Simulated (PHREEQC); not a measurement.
PHREEQC input (ion-association model, wateq4f.dat):

```
SOLUTION 1
  temp 85
  units mmol/kgw
  pH 7 charge
  N(5) 3.04
  Fe(3) 0.28
END
```

Output (species under 1e-12 mol/kgw left out):

```
Initial solution 1.

-----------------------------Solution composition------------------------------

	Elements           Molality       Moles

	Fe(3)             2.800e-04   2.800e-04
	N(5)              3.040e-03   3.040e-03

----------------------------Description of solution----------------------------

                                       pH  =   2.614      Charge balance
                                       pe  =   4.000
                        Activity of water  =   1.000
                 Ionic strength (mol/kgw)  =   3.212e-03
                       Mass of water (kg)  =   1.000e+00
                 Total alkalinity (eq/kg)  =  -2.760e-03
                       Temperature (°C)  =  85.00
                  Electrical balance (eq)  =   3.499e-13
 Percent error, 100*(Cat-|An|)/(Cat+|An|)  =   0.00
                               Iterations  =  10
                                  Total H  = 1.110154e+02
                                  Total O  = 5.551573e+01

----------------------------Distribution of species----------------------------

                                               Log       Log       Log    mole V
   Species          Molality    Activity  Molality  Activity     Gamma  cm³/mol

   H+              2.593e-03   2.431e-03    -2.586    -2.614    -0.028      0.00
   OH-             1.336e-10   1.245e-10    -9.874    -9.905    -0.031     (0)
   H2O             5.551e+01   9.999e-01     1.744    -0.000     0.000     18.60
Fe(3)         2.800e-04
   FeOH+2          1.586e-04   1.204e-04    -3.800    -3.919    -0.120     (0)
   Fe(OH)2+        1.168e-04   1.091e-04    -3.933    -3.962    -0.030     (0)
   Fe+3            4.275e-06   2.396e-06    -5.369    -5.620    -0.251     (0)
   Fe2(OH)2+4      1.522e-07   4.956e-08    -6.818    -7.305    -0.487     (0)
   Fe(OH)3         5.093e-08   5.097e-08    -7.293    -7.293     0.000     (0)
   Fe3(OH)4+5      6.492e-11   1.125e-11   -10.188   -10.949    -0.761     (0)
N(5)          3.040e-03
   NO3-            3.040e-03   2.831e-03    -2.517    -2.548    -0.031     (0)

------------------------------Saturation indices-------------------------------

  Phase               SI** log IAP   log K(358 K,   1 atm)

  Fe(OH)3(a)       -2.67      2.22    4.89  Fe(OH)3
  Goethite          5.00      2.22   -2.78  FeOOH
  H2(g)           -13.23    -16.59   -3.37  H2
  H2O(g)           -0.22     -0.00    0.22  H2O
  Hematite         12.24      4.44   -7.80  Fe2O3
  Maghemite        -1.94      4.44    6.39  Fe2O3
  O2(g)           -39.96    -43.07   -3.11  O2

**For a gas, SI = log10(fugacity). Fugacity = pressure * phi / 1 atm.
  For ideal gases, phi = 1.
```

Precipitation was switched off in this run. Examples of supersaturated solids here: Hematite (slow to form), Goethite (slow to form). Others may be too. Complexes and solids missing from the database can't appear. Constants without temperature data keep their 25 °C values here. Rows of some solids may be left out of the saturation table. The pe isn't typed and stays at its default of 4, so the indices of metals, sulfur and redox gases mean little. Solids whose constants lack an enthalpy keep their 25 °C log K in the table.
